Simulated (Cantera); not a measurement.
## Ignition delay

Mixture: C2H4 : O2 : N2 = 1 : 1.5 : 5.64 (molar parts), at 0.878 atm, adiabatic and at constant volume. Ignition delay is the time to a rise of 400 K.

Model: GRI-Mech 3.0 (53 species, 325 reactions), integrated in Cantera. GRI-Mech 3.0 was tuned for natural gas; its chemistry of ethylene as a main component is partial and can be far from experiment.

```tsv
T0 (K)	delay (ms)
1200	0.562
1300	0.107
1400	0.0479
1500	0.0284
1600	0.0192
1700	0.0140
1800	0.0106
```

```json
{
 "apparent activation energy between 1600 and 1800 K": "71 kJ/mol"
}
```
